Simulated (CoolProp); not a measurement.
A single-stage vapour-compression cycle with the fluid: evaporating at 261.15 K (dew point), condensing at 322.15 K (bubble point), superheat 5 K, subcooling 0 K, compressor efficiency 0.6, no pressure losses. The same conditions are run with several fluids, on thermodynamics alone (safety and materials aside).

Model: reference Helmholtz-energy equation of state of each fluid (propane: Lemmon 2009; hydrogen sulfide: Lemmon 2006; R1234ze(E): Thol 2016; R227EA: Lemmon 2016; C3F8 (R218): Lemmon 2006; R236FA: Pan 2012), in CoolProp.

| fluid | cooling COP | pressure ratio | discharge temperature (K) | refrigerating effect (kJ/kg) | volumetric capacity (kJ/m³) |
|---|---|---|---|---|---|
| propane | 1.78 | 5.19 | 357.4 | 236 | 1650 |
| hydrogen sulfide | 1.86 | 4.87 | 459.5 | 352 | 4230 |
| R1234ze(E) | 1.79 | 7.15 | 347.9 | 112 | 824 |
| R227EA | 1.54 | 7.33 | 328.6 | 62.5 | 616 |
| C3F8 (R218) | 1.03 | 5.75 | 322.2 | 28.9 | 748 |
| R236FA | 1.77 | 8.85 | 338.3 | 93.4 | 424 |
